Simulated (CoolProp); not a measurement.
The fluid at 476.79 K and 0.623 MPa expands adiabatically to 0.123 MPa with isentropic efficiency 0.9. The same conditions are run with several fluids, on thermodynamics alone (safety and materials aside).

Model: reference Helmholtz-energy equation of state of each fluid (c-C4F8 (RC318): Platzer 1990; dimethyl carbonate: Zhou 2011; R141b: Lemmon 2006; diethyl ether: Thol 2014; R143a: Lemmon and Jacobsen 2000), in CoolProp. The equations of Platzer and Polt are older, rougher fits.

**Question.** Rank c-C4F8 (RC318), dimethyl carbonate, R141b, diethyl ether, R143a by work (kJ/kg), highest first.

**Answer.** diethyl ether (72.3), R143a (63.6), dimethyl carbonate (58.4), R141b (45.1), c-C4F8 (RC318) (27.4)

```tsv
fluid	final temperature (K)	final density (kg/m³)
c-C4F8 (RC318)	447.2	6.68
dimethyl carbonate	434.3	3.13
R141b	424.7	4.13
diethyl ether	439.0	2.53
R143a	421.6	2.97
```
